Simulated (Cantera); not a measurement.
A closed system holds: 1 mol Si₃N₄, 0.4 mol C, 0.55 mol N₂.

Equilibrium computed with Cantera from the NASA thermochemical tables; the gas is ideal and each condensed phase is pure. Candidate condensed phases: C, Si, SiC, Si₃N₄; 20 gas species. Mutual solubility and eutectic melting of coexisting phases are not modelled. Kinetics and transport are ignored.

Q: What condenses at these points (T in K, P in Pa): (1823, 32000); (2073, 1); (1923, 1); (2373, 32); (2123, 5.6); (2323, 1000); (2223, 5.6); (2073, 180)?

A: 
| T (K) | P in Pa | condensed phases | Si condensed (%) |
|---|---|---|---|
| 1823 | 32000 | SiC + Si₃N₄ | 100.0 |
| 2073 | 1 | C | 0.0 |
| 1923 | 1 | SiC | 11.6 |
| 2373 | 32 | gas only | 0.0 |
| 2123 | 5.6 | SiC | 6.2 |
| 2323 | 1000 | Si + SiC | 85.9 |
| 2223 | 5.6 | gas only | 0.0 |
| 2073 | 180 | Si + SiC | 94.3 |
